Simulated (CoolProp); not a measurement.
A single-stage vapour-compression cycle with the fluid: evaporating at 310.15 K (dew point), condensing at 345.15 K (bubble point), superheat 8 K, subcooling 2 K, compressor efficiency 0.7, no pressure losses. The same conditions are run with several fluids, on thermodynamics alone (safety and materials aside).

Values from CoolProp's reference Helmholtz-energy equation of state of each fluid (isohexane: Lemmon 2006; R1234ze(Z): Akasaka 2019; R1336mzz(Z): McLinden 2020; propylene: Lemmon 2013; 1,2-dichloroethane: Thol 2015; R22: Kamei 1995).

```csv
fluid,cooling COP,pressure ratio,discharge temperature (K),refrigerating effect (kJ/kg),volumetric capacity (kJ/m³)
isohexane,5.44,3.20,348.3,275,416
R1234ze(Z),5.35,2.68,359.7,[?],2000
R1336mzz(Z),5.30,3.01,349.6,128,962
propylene,4.40,2.08,365.5,225,7010
"1,2-dichloroethane",5.75,3.83,381.3,312,[?]
R22,4.62,2.19,[?],130,[?]
```

Task: Some entries are withheld; supply them.

Result: 
- R1234ze(Z), refrigerating effect (kJ/kg): 161
- 1,2-dichloroethane, volumetric capacity (kJ/m³): 213
- R22, discharge temperature (K): 374.0
- R22, volumetric capacity (kJ/m³): 7540
